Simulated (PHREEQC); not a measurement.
Part of a PHREEQC output (ion-association model, wateq4f.dat) (species under 1e-09 mol/kgw left out):

```
Initial solution 1.

-----------------------------Solution composition------------------------------

	Elements           Molality       Moles

	B                 8.300e-03   8.300e-03
	C(4)              2.800e-02   2.800e-02
	N(-3)             5.600e-03   5.600e-03
	Na                5.600e-02   5.600e-02

----------------------------Description of solution----------------------------

                                       pH  =   9.593      Charge balance
                                       pe  =   4.000
                        Activity of water  =   0.999
                 Ionic strength (mol/kgw)  =   4.508e-02
                       Mass of water (kg)  =   1.000e+00
                 Total alkalinity (eq/kg)  =   6.160e-02
                       Total CO2 (mol/kg)  =   2.800e-02
                       Temperature (°C)  =  80.00
                  Electrical balance (eq)  =  -4.262e-12
 Percent error, 100*(Cat-|An|)/(Cat+|An|)  =  -0.00
                               Iterations  =   7
                                  Total H  = 1.110565e+02
                                  Total O  = 5.561631e+01

----------------------------Distribution of species----------------------------

                                               Log       Log       Log    mole V
   Species          Molality    Activity  Molality  Activity     Gamma  cm³/mol

   OH-             1.196e-03   9.565e-04    -2.922    -3.019    -0.097     (0)
   H2O             5.551e+01   9.986e-01     1.744    -0.001     0.000     18.54
B             8.300e-03
   H2BO3-          7.228e-03   5.704e-03    -2.141    -2.244    -0.103     (0)
   H3BO3           1.072e-03   1.083e-03    -2.970    -2.965     0.005     (0)
C(4)          2.800e-02
   NaCO3-          1.531e-02   1.252e-02    -1.815    -1.903    -0.087     (0)
   HCO3-           8.177e-03   6.686e-03    -2.087    -2.175    -0.087     (0)
   CO3-2           4.391e-03   1.963e-03    -2.357    -2.707    -0.350     (0)
   NaHCO3          1.225e-04   1.238e-04    -3.912    -3.907     0.005     (0)
   CO2             3.683e-06   3.721e-06    -5.434    -5.429     0.005     (0)
N(-3)         5.600e-03
   NH3             5.483e-03   5.483e-03    -2.261    -2.261     0.000     (0)
   NH4+            1.170e-04   9.461e-05    -3.932    -4.024    -0.092     (0)
Na            5.600e-02
   Na+             4.057e-02   3.291e-02    -1.392    -1.483    -0.091     (0)
   NaCO3-          1.531e-02   1.252e-02    -1.815    -1.903    -0.087     (0)
   NaHCO3          1.225e-04   1.238e-04    -3.912    -3.907     0.005     (0)

------------------------------Saturation indices-------------------------------

  Phase               SI** log IAP   log K(353 K,   1 atm)

  CO2(g)           -3.53     -5.43   -1.90  CO2
  H2(g)           -27.19    -30.54   -3.35  H2
  H2O(g)           -0.31     -0.00    0.31  H2O
  Nahcolite        -3.53     -3.66   -0.12  NaHCO3
  Natron           -6.16     -5.68    0.49  Na2CO3:10H2O
  NH3(g)           -3.10     -2.26    0.84  NH3
  O2(g)           -13.22    -16.32   -3.11  O2
  Thermonatrite    -5.48     -5.67   -0.19  Na2CO3:H2O
  Trona            -6.48     -9.33   -2.85  NaHCO3:Na2CO3:2H2O

**For a gas, SI = log10(fugacity). Fugacity = pressure * phi / 1 atm.
  For ideal gases, phi = 1.
```

### Question
What share of the Na does its main species hold, and what mean charge does dissolved Na carry?

### Answer
Na+ holds 72 % of the Na; over all its species the charge per Na is 0.45.

No solid was allowed to form. Complexes and solids missing from the database can't appear. At this temperature some constants are extrapolated from 25 °C, and those without enthalpy data are left unchanged. Rows of some solids may be left out of the saturation table. The pe isn't typed and stays at its default of 4, so the indices of metals, sulfur and redox gases mean little. Solids whose constants lack an enthalpy keep their 25 °C log K in the table.
